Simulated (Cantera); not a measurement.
## Stirred combustor or abatement burner

A perfectly stirred reactor is fed with CH4 : O2 : N2 = 1 : 2.63 : 9.89 (molar parts), at 10.0 bar; it is adiabatic with a 300 K inlet, and is followed from long to short residence time, starting on the burning branch (τ in s: 0.075, 0.028, 0.01, 0.0038, 0.0014, 0.00052, 0.00019, 7.2e-05, 2.7e-05).

Cantera simulation using GRI-Mech 3.0 (53 species, 325 reactions); the numbers are that mechanism's predictions, not measurements.

```tsv
τ (s)	T (K)	x CH4	x O2	x CH2	x HCO	x NO	x CH2O	x H2O2
0.075	1946	3.10e-6	0.0464	1.31e-8	2.83e-9	0.000106	3.62e-7	1.70e-7
0.028	1945	7.52e-6	0.0465	3.45e-8	7.58e-9	5.27e-5	8.95e-7	1.91e-7
0.010	1942	1.75e-5	0.0466	9.30e-8	2.13e-8	3.10e-5	2.15e-6	2.39e-7
0.0038	1937	3.63e-5	0.0468	2.29e-7	5.65e-8	2.31e-5	4.64e-6	3.26e-7
0.0014	1928	7.47e-5	0.0473	5.60e-7	1.56e-7	1.96e-5	9.91e-6	4.79e-7
0.00052	1909	0.000156	0.0484	1.29e-6	4.28e-7	1.68e-5	2.10e-5	7.20e-7
0.00019	1871	0.000364	0.0508	2.86e-6	1.21e-6	1.27e-5	4.78e-5	1.12e-6
7.2e-5	300	0.0740	0.195	<1e-12	<1e-12	<1e-12	<1e-12	<1e-12
2.7e-5	300	0.0740	0.195	<1e-12	<1e-12	<1e-12	<1e-12	<1e-12
```
x: mole fraction; the columns are a selection and need not sum to one.
